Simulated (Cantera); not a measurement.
Charge: 1 mol CHF3, 0.82 mol H2, equilibrated at 802 °C and 43.0 mbar.

Method: chemical equilibrium by Gibbs-energy minimisation in Cantera with the NASA 1993 tables (ideal gas, pure condensed phases). Candidate condensed phases: C, C6H6, C7H8, C8H18; 95 gas species. Gases not in the tables: C2F6 and larger saturated fluorocarbons. Equilibrium is a limit: real reactors are often held back by kinetics, nucleation or transport.

Base state: HF 0.967, CF4 0.0330 (mole fractions); condensed: C(graphite).

Task: What changes in the equilibrium state with this change: temperature from 802 °C to 2675 °C?

Result: 
| species | before | after |
|---|---|---|
| HF | 0.967 | 0.844 |
| F | <1e-9 | 0.116 |
| H | <1e-9 | 0.0172 |
| CF4 | 0.0330 | 1.90e-7 |
| CF | <1e-9 | 0.0120 |
| C3 | <1e-9 | 0.00413 |
| CF2 | 5.07e-9 | 0.00450 |
| C(graphite), mol | 0.910 | 0.904 |

Task: What changes in the equilibrium state with this change: CHF3 replaced by CF4?

Result: 
```json
[
 {"species": "HF", "before": "0.967", "after": "0.735"},
 {"species": "CF4", "before": "0.0330", "after": "0.265"},
 {"species": "C(graphite), mol", "before": "0.910", "after": "0.410"}
]
```

Task: What changes in the equilibrium state with this change: H2 from 0.82 to 0.037 mol?

Result: 
```tsv
species	before	after
HF	0.967	0.690
CF4	0.0330	0.310
C(graphite), mol	0.910	0.518
```
